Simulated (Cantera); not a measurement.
## Carbothermic reduction: CuO + C + N2 + CO

Input: 1 mol CuO, 7.7 mol C, 3.9 mol N2, 8.4 mol CO, held at 405 Torr.

Cantera equilibrium calculation (NASA polynomials, part measured and part estimated; ideal gas, pure solids and liquids). Candidate condensed phases: C, Cu, CuO, Cu2O; 27 gas species. Kinetics and transport are ignored.

```json
[
 {"T (K)": "1373", "x CO": "0.706", "x N2": "0.293", "x Cu": "1.46e-6", "x CO2": "0.000612", "x Cu2": "2.32e-10", "x CN": "2.62e-12", "n C(graphite)": "6.71", "n Cu(l)": "1.000"},
 {"T (K)": "1573", "x CO": "0.707", "x N2": "0.293", "x Cu": "4.91e-5", "x CO2": "9.69e-5", "x Cu2": "3.01e-8", "x CN": "3.41e-10", "n C(graphite)": "6.70", "n Cu(l)": "0.999"},
 {"T (K)": "1773", "x CO": "0.706", "x N2": "0.293", "x Cu": "0.000730", "x CO2": "2.37e-5", "x Cu2": "1.24e-6", "x CN": "1.46e-8", "n C(graphite)": "6.70", "n Cu(l)": "0.990"},
 {"T (K)": "1973", "x CO": "0.702", "x N2": "0.291", "x Cu": "0.00618", "x CO2": "7.76e-6", "x Cu2": "2.33e-5", "x CN": "2.90e-7", "n C(graphite)": "6.70", "n Cu(l)": "0.917"},
 {"T (K)": "2173", "x CO": "0.682", "x N2": "0.283", "x Cu": "0.0349", "x CO2": "3.02e-6", "x Cu2": "0.000246", "x CN": "3.26e-6", "n C(graphite)": "6.70", "n Cu(l)": "0.513"},
 {"T (K)": "2373", "x CO": "0.658", "x N2": "0.273", "x Cu": "0.0692", "x CO2": "1.36e-6", "x Cu2": "0.000387", "x CN": "2.41e-5", "n C(graphite)": "6.70", "n Cu(l)": "0"},
 {"T (K)": "2573", "x CO": "0.657", "x N2": "0.273", "x Cu": "0.0696", "x CO2": "7.44e-7", "x Cu2": "0.000179", "x CN": "0.000132", "n C(graphite)": "6.70", "n Cu(l)": "0"}
]
```
x: gas mole fraction; n: condensed amount in mol.

From 1373 K to 2173 K the condensed part is C(graphite) + Cu(l). From 2373 K to 2573 K the condensed part is C(graphite). The main Cu-bearing gas is Cu throughout.
